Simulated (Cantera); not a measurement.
Input (Python, Cantera):

```python
import numpy as np
import cantera as ct

gas = ct.Solution("gri30.yaml")
gas.TPX = 1800, 100000, {'C3H8': 1, 'O2': 16.1, 'N2': 60.6, 'H2O': 1}
reactor = ct.IdealGasReactor(gas, energy="on", clone=False)
net = ct.ReactorNet([reactor])
net.rtol, net.atol = 1e-08, 1e-16
show = ['C3H8', 'O2', 'C2H2', 'CH2O', 'H2O2', 'OH']
times = np.geomspace(2e-06, 0.5, 14)

steps = ct.SolutionArray(gas, extra=["t"])
rows = []
print(f"{'t/s':>10s}{'T/K':>9s}{'P/Pa':>11s}" + "".join(f"{s:>11s}" for s in show))
for t in times:
    while net.time < t:
        t_next = net.step()
        steps.append(gas.state, t=t_next)
    rows.append([np.interp(t, steps.t, y) for y in (steps.T, steps.P, *steps(*show).X.T)])
    print(f"{t:10.3e}{rows[-1][0]:9.1f}{rows[-1][1]:11.4g}" + "".join(f"{x:11.3e}" for x in rows[-1][2:]))
rate = np.gradient(steps.T, steps.t)
print("integrator steps:", len(steps.t))
if steps.T.max() > steps.T[0] + 200:
    print(f"time of steepest temperature rise: {steps.t[rate.argmax()]:.4e} s")
gas.TPX = 1800, 100000, {'C3H8': 1, 'O2': 16.1, 'N2': 60.6, 'H2O': 1}
gas.equilibrate("UV")
print(f"equilibrium (UV): T = {gas.T:.1f} K  " + "  ".join(f"{s} {gas[s].X[0]:.3e}" for s in show))
```

Result:

```
       t/s      T/K       P/Pa       C3H8         O2       C2H2       CH2O       H2O2         OH
 2.000e-06   1781.9  9.928e+04  1.046e-02  2.034e-01  4.138e-06  1.278e-04  1.837e-06  2.554e-04
 5.203e-06   1784.6  1.001e+05  5.656e-03  1.985e-01  1.092e-04  1.240e-03  4.230e-06  7.477e-04
 1.354e-05   2156.9  1.247e+05  1.083e-11  1.486e-01  2.455e-05  5.542e-05  2.293e-07  9.786e-03
 3.521e-05   2236.3   1.29e+05 -8.557e-42  1.331e-01  1.753e-18  9.956e-12  1.408e-07  1.356e-02
 9.161e-05   2358.3  1.351e+05  1.825e-51  1.324e-01  7.485e-23  4.922e-12  1.161e-07  1.336e-02
 2.383e-04   2482.2  1.411e+05  9.126e-53  1.345e-01  4.383e-23  2.346e-12  1.367e-07  1.104e-02
 6.200e-04   2524.6  1.431e+05 -2.848e-51  1.349e-01  2.586e-23  1.654e-12  1.820e-07  9.684e-03
 1.613e-03   2522.5   1.43e+05  2.384e-53  1.342e-01  2.373e-23  1.599e-12  1.821e-07  9.544e-03
 4.196e-03   2515.4  1.425e+05  1.954e-53  1.324e-01  2.070e-23  1.516e-12  1.785e-07  9.325e-03
 1.092e-02   2504.0  1.419e+05  1.414e-53  1.297e-01  1.656e-23  1.391e-12  1.728e-07  8.983e-03
 2.840e-02   2495.5  1.413e+05  1.104e-53  1.277e-01  1.395e-23  1.303e-12  1.687e-07  8.733e-03
 7.388e-02   2494.2  1.413e+05  1.062e-53  1.274e-01  1.358e-23  1.290e-12  1.680e-07  8.694e-03
 1.922e-01   2494.2  1.413e+05  1.061e-53  1.274e-01  1.358e-23  1.290e-12  1.680e-07  8.694e-03
 5.000e-01   2494.2  1.413e+05  1.061e-53  1.274e-01  1.358e-23  1.290e-12  1.680e-07  8.694e-03
integrator steps: 1563
time of steepest temperature rise: 1.1247e-05 s
equilibrium (UV): T = 2494.2 K  C3H8 2.310e-53  O2 1.274e-01  C2H2 1.568e-23  CH2O 1.290e-12  H2O2 1.680e-07  OH 8.694e-03
```

Computed with Cantera and GRI-Mech 3.0 (53 species, 325 reactions). GRI-Mech 3.0 was tuned for natural gas; its chemistry of propane as a main component is partial and can be far from experiment.
